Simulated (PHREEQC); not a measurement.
PHREEQC input (ion-association model, phreeqc.dat):

```
SOLUTION 1
  temp 25
  units mmol/kgw
  pH 7 charge
  C(4) 3.7
  K 3.7
  P 3.6
  Na 7.2
END
```

Output (species under 1e-10 mol/kgw left out):

```
Initial solution 1.

-----------------------------Solution composition------------------------------

	Elements           Molality       Moles

	C(4)              3.700e-03   3.700e-03
	K                 3.700e-03   3.700e-03
	Na                7.200e-03   7.200e-03
	P                 3.600e-03   3.600e-03

----------------------------Description of solution----------------------------

                                       pH  =   8.616      Charge balance
                                       pe  =   4.000
    Specific Conductance (µS/cm,  25°C)  = 1043
                        Density (g/cm³)  =   0.99778
                               Volume (L)  =   1.00311
                        Activity of water  =   1.000
                 Ionic strength (mol/kgw)  =   1.440e-02
                       Mass of water (kg)  =   1.000e+00
                 Total alkalinity (eq/kg)  =   7.300e-03
                       Total CO2 (mol/kg)  =   3.700e-03
                       Temperature (°C)  =  25.00
                  Electrical balance (eq)  =  -4.225e-14
 Percent error, 100*(Cat-|An|)/(Cat+|An|)  =  -0.00
                               Iterations  =   8
                                  Total H  = 1.110197e+02
                                  Total O  = 5.553170e+01

----------------------------Distribution of species----------------------------

                                               Log       Log       Log    mole V
   Species          Molality    Activity  Molality  Activity     Gamma  cm³/mol

   OH-             4.727e-06   4.176e-06    -5.325    -5.379    -0.054     -4.01
   H+              2.688e-09   2.423e-09    -8.570    -8.616    -0.045      0.00
   H2O             5.551e+01   9.997e-01     1.744    -0.000     0.000     18.07
C(4)          3.700e-03
   HCO3-           3.565e-03   3.174e-03    -2.448    -2.498    -0.050     24.80
   CO3-2           9.779e-05   6.144e-05    -4.010    -4.212    -0.202     -4.93
   CO2             1.724e-05   1.730e-05    -4.763    -4.762     0.001     34.43
   NaHCO3          1.130e-05   1.134e-05    -4.947    -4.946     0.001      1.80
   NaCO3-          8.198e-06   7.266e-06    -5.086    -5.139    -0.052     -0.88
K             3.700e-03
   K+              3.685e-03   3.257e-03    -2.434    -2.487    -0.054      9.09
   KHPO4-          1.541e-05   1.372e-05    -4.812    -4.863    -0.050     38.21
Na            7.200e-03
   Na+             7.150e-03   6.350e-03    -2.146    -2.197    -0.052     -1.35
   NaHPO4-         3.004e-05   2.674e-05    -4.522    -4.573    -0.050     34.51
   NaHCO3          1.130e-05   1.134e-05    -4.947    -4.946     0.001      1.80
   NaCO3-          8.198e-06   7.266e-06    -5.086    -5.139    -0.052     -0.88
P             3.600e-03
   HPO4-2          3.459e-03   2.160e-03    -2.461    -2.666    -0.204      7.04
   H2PO4-          9.467e-05   8.429e-05    -4.024    -4.074    -0.050     33.31
   NaHPO4-         3.004e-05   2.674e-05    -4.522    -4.573    -0.050     34.51
   KHPO4-          1.541e-05   1.372e-05    -4.812    -4.863    -0.050     38.21
   PO4-3           1.202e-06   4.019e-07    -5.920    -6.396    -0.476    -22.50

------------------------------Saturation indices-------------------------------

  Phase               SI** log IAP   log K(298 K,   1 atm)

  CO2(g)           -3.29     -4.76   -1.47  CO2
  H2(g)           -25.28    -28.38   -3.10  H2
  H2O(g)           -1.50     -0.00    1.50  H2O
  O2(g)           -32.73    -35.62   -2.89  O2

**For a gas, SI = log10(fugacity). Fugacity = pressure * phi / 1 atm.
  For ideal gases, phi = 1.
```

This is a speciation only: nothing precipitates in the calculation. Rows of some solids may be left out of the saturation table. The pe isn't typed and stays at its default of 4, so the indices of metals, sulfur and redox gases mean little.
